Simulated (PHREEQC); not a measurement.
## Copper plating or etch bath (model solution)

Make-up at 25 °C: 0.0023 mol/kgw Cu(NO3)2, 0.023 mol/kgw HCl and 0.0076 mol/kgw FeCl3. Closed to the air; pH follows from the charge balance.

Equilibrium calculation in PHREEQC: ion-association model, wateq4f.dat.

Task: Give the saturation index SI = log(IAP/K) of Hematite (Fe2O3), Goethite (FeOOH), Fe(OH)3(a) (Fe(OH)3), before anything precipitates. Which could form?

Result: Hematite +8.12; Goethite +3.06; Fe(OH)3(a) -2.84. Supersaturated: Hematite, Goethite. (pH 1.70.)
